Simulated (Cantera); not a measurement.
An isothermal, constant-pressure homogeneous reactor starts with C₂H₄ : O₂ : N₂ = 0.021 : 0.011 : 1 (molar parts), at 1025 K and 1700000 Pa. Integrator tolerance rtol = 1e-08.

Computed with Cantera and GRI-Mech 3.0 (53 species, 325 reactions). GRI-Mech 3.0 was tuned for natural gas; its chemistry of ethylene as a main component is partial and can be far from experiment. GRI-Mech 3.0 stops at C3 and has no aromatics, soot or wall deposition, so with more carbon than oxygen in the feed, carbon stays in small species such as C2H2 where larger ones or solid carbon would form. The pressure lies above the range GRI-Mech 3.0 was tuned for (to about 10 atm).

Problem. What does this change do: N2 1 to 0.18 parts?

Solution. 
```tsv
quantity	before	after
x(C₂H₄) at 3.00 s	0.0116 (gas-phase equilibrium 0.000182)	0.0575 (gas-phase equilibrium 0.000470)
x(O₂) at 3.00 s	<1e-12 (gas-phase equilibrium <1e-12)	<1e-12 (gas-phase equilibrium <1e-12)
x(O) at 3.00 s	<1e-12 (gas-phase equilibrium <1e-12)	<1e-12 (gas-phase equilibrium <1e-12)
x(NO) at 3.00 s	<1e-12 (gas-phase equilibrium <1e-12)	<1e-12 (gas-phase equilibrium <1e-12)
x(C₂H₂) at 3.00 s	0.000526 (gas-phase equilibrium 1.02e-5)	0.00315 (gas-phase equilibrium 8.60e-6)
```
The temperature is held fixed by assumption; the heat of reaction is taken as removed at once.

Problem. What does this change do: 0.0079 parts CH4 added?

Solution. 
```csv
quantity,before,after
x(C₂H₄) at 3.00 s,0.0116 (gas-phase equilibrium 0.000182),0.0127 (gas-phase equilibrium 0.000282)
x(O₂) at 3.00 s,<1e-12 (gas-phase equilibrium <1e-12),<1e-12 (gas-phase equilibrium <1e-12)
x(O) at 3.00 s,<1e-12 (gas-phase equilibrium <1e-12),<1e-12 (gas-phase equilibrium <1e-12)
x(NO) at 3.00 s,<1e-12 (gas-phase equilibrium <1e-12),<1e-12 (gas-phase equilibrium <1e-12)
x(C₂H₂) at 3.00 s,0.000526 (gas-phase equilibrium 1.02e-5),0.000385 (gas-phase equilibrium 1.40e-5)
```
